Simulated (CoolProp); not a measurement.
A single-stage vapour-compression cycle with the fluid: evaporating at 274.15 K (dew point), condensing at 341.15 K (bubble point), superheat 2 K, subcooling 0 K, compressor efficiency 0.8, no pressure losses. The same conditions are run with several fluids, on thermodynamics alone (safety and materials aside).

Values from CoolProp's reference Helmholtz-energy equation of state of each fluid (R407C: Lemmon 2003; sulfur dioxide: Gao 2016; R1234ze(E): Thol 2016; isobutene: Lemmon 2005; cis-2-butene: Lemmon 2005; R115: Lemmon 2016). Blends and air are pseudo-pure fits.

Task: Rank R407C, sulfur dioxide, R1234ze(E), isobutene, cis-2-butene, R115 by cooling COP, highest first.

Result: sulfur dioxide (2.52), cis-2-butene (2.45), isobutene (2.29), R1234ze(E) (1.98), R407C (1.69), R115 (1.20)

```json
[
 {"fluid": "R407C", "pressure ratio": "6.88", "discharge temperature (K)": "374.3", "refrigerating effect (kJ/kg)": "101", "volumetric capacity (kJ/m³)": "2030"},
 {"fluid": "sulfur dioxide", "pressure ratio": "8.34", "discharge temperature (K)": "456.4", "refrigerating effect (kJ/kg)": "286", "volumetric capacity (kJ/m³)": "1340"},
 {"fluid": "R1234ze(E)", "pressure ratio": "6.85", "discharge temperature (K)": "347.5", "refrigerating effect (kJ/kg)": "89.3", "volumetric capacity (kJ/m³)": "1070"},
 {"fluid": "isobutene", "pressure ratio": "6.86", "discharge temperature (K)": "349.4", "refrigerating effect (kJ/kg)": "223", "volumetric capacity (kJ/m³)": "788"},
 {"fluid": "cis-2-butene", "pressure ratio": "7.73", "discharge temperature (K)": "358.7", "refrigerating effect (kJ/kg)": "265", "volumetric capacity (kJ/m³)": "614"},
 {"fluid": "R115", "pressure ratio": "5.36", "discharge temperature (K)": "342.8", "refrigerating effect (kJ/kg)": "30.2", "volumetric capacity (kJ/m³)": "1050"}
]
```
